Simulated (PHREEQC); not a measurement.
Consider water at 25 °C with 0.0017 mol ZnSO4 and 6.8e-05 mol NaBr per kg of water. Closed to the air; pH follows from the charge balance.

All values are PHREEQC results (ion-association model, wateq4f.dat), not measurements.

Q: Give the saturation index SI = log(IAP/K) of Goslarite (ZnSO4:7H2O), Zn(OH)2-a (Zn(OH)2), Zincite(c) (ZnO), Zn(OH)2-e (Zn(OH)2), before anything precipitates. Which could form?

A: Goslarite -4.00; Zn(OH)2-a -3.46; Zincite(c) -2.15; Zn(OH)2-e -2.51. All of them are undersaturated. (pH 5.98.)

A positive SI says that a solid can form, not how fast.
